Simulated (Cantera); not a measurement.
Feed: 1 mol CH3Cl, 0.43 mol HCl, 1.6 mol H2, at 1575 K and 0.0100 bar.

These are equilibrium values from Cantera (NASA tables, ideal gas, pure condensed phases), not measurements of a reactor. Candidate condensed phases: C, C6H6, C7H8, C8H18; 91 gas species. The numbers say what is thermodynamically allowed, not how fast it happens.

Base state: H2 0.645, HCl 0.355, H 0.000334, Cl 0.000146, C2H2 (acetylene) 1.36e-5 (mole fractions); condensed: C(graphite).

Task: What changes in the equilibrium state with this change: CH3Cl replaced by CHF3?

Result: 
```
species             before     after
----------------  --------  --------
HF                       0     0.744
H2                   0.645     0.149
HCl                  0.355     0.107
C2H2 (acetylene)   1.36e-5   3.14e-6
H                 0.000334  0.000160
C(graphite), mol     1.000     1.000
```

Task: What changes in the equilibrium state with this change: temperature from 1575 K to 1750 K?

Result: 
| species | before | after |
|---|---|---|
| H2 | 0.645 | 0.644 |
| HCl | 0.355 | 0.354 |
| H | 0.000334 | 0.00187 |
| C2H2 (acetylene) | 1.36e-5 | 7.40e-5 |
| Cl | 0.000146 | 0.000791 |
| C(graphite), mol | 1.000 | 0.999 |
